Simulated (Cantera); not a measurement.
Cantera with NASA thermochemical tables; ideal gases at 1 bar, condensed phases pure. Values are per mole of reaction as written; species without (g) are pure solids or liquids, kept so even where they would boil at 1 bar.

4 H(g) + LiCl + Li3N ⇌ NH4Cl + 4 Li(g), with ΔH° = 23.4 kJ and ΔS° = 69.0 J/K at 300 K.

**Question.** How far is the shortcut ΔG° ≈ ΔH°(300 K) − T·ΔS°(300 K) from the full temperature-dependent value at 573, 598, 623, 648, 673 K?

**Answer.** 
```csv
T (K),shortcut (kJ),full (kJ),difference (kJ),difference in log10 K
573,-16.2,-13.4,-2.8,0.26
598,-17.9,-14.6,-3.3,0.29
623,-19.6,-15.7,-3.9,0.33
648,-21.4,-16.8,-4.6,0.37
673,-23.1,-17.8,-5.3,0.41
```
The shortcut ignores the heat-capacity change of the reaction.
